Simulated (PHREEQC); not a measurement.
PHREEQC input (ion-association model, wateq4f.dat):

```
SOLUTION 1
  temp 25
  units mol/kgw
  pH 7 charge
  F 0.0956
  N(-3) 0.094
  Cl 0.035
END
```

Output (species under 1e-08 mol/kgw left out):

```
Initial solution 1.

-----------------------------Solution composition------------------------------

	Elements           Molality       Moles

	Cl                3.500e-02   3.500e-02
	F                 9.560e-02   9.560e-02
	N(-3)             9.400e-02   9.400e-02

----------------------------Description of solution----------------------------

                                       pH  =   3.357      Charge balance
                                       pe  =   4.000
                        Activity of water  =   0.996
                 Ionic strength (mol/kgw)  =   9.453e-02
                       Mass of water (kg)  =   1.000e+00
                 Total alkalinity (eq/kg)  =  -3.660e-02
                       Temperature (°C)  =  25.00
                  Electrical balance (eq)  =  -1.662e-13
 Percent error, 100*(Cat-|An|)/(Cat+|An|)  =  -0.00
                               Iterations  =   8
                                  Total H  = 1.114250e+02
                                  Total O  = 5.550622e+01

----------------------------Distribution of species----------------------------

                                               Log       Log       Log    mole V
   Species          Molality    Activity  Molality  Activity     Gamma  cm³/mol

   H+              5.316e-04   4.400e-04    -3.274    -3.357    -0.082      0.00
   H2O             5.551e+01   9.963e-01     1.744    -0.002     0.000     18.07
Cl            3.500e-02
   Cl-             3.500e-02   2.689e-02    -1.456    -1.570    -0.114     (0)
F             9.560e-02
   F-              5.390e-02   4.128e-02    -1.268    -1.384    -0.116     (0)
   HF              2.665e-02   2.724e-02    -1.574    -1.565     0.009     (0)
   HF2-            5.633e-03   4.314e-03    -2.249    -2.365    -0.116     (0)
   H2F2            1.892e-03   1.933e-03    -2.723    -2.714     0.009     (0)
N(-3)         9.400e-02
   NH4+            9.400e-02   7.373e-02    -1.027    -1.132    -0.105     (0)
   NH3             9.550e-08   9.550e-08    -7.020    -7.020     0.000     (0)

------------------------------Saturation indices-------------------------------

  Phase               SI** log IAP   log K(298 K,   1 atm)

  H2(g)           -14.71    -17.86   -3.15  H2
  H2O(g)           -1.51     -0.00    1.51  H2O
  NH3(g)           -8.79     -7.02    1.77  NH3
  O2(g)           -53.76    -56.66   -2.89  O2

**For a gas, SI = log10(fugacity). Fugacity = pressure * phi / 1 atm.
  For ideal gases, phi = 1.
```

This is a speciation only: nothing precipitates in the calculation. Species that the database lacks are ignored. Rows of some solids may be left out of the saturation table. The pe isn't typed and stays at its default of 4, so the indices of metals, sulfur and redox gases mean little.
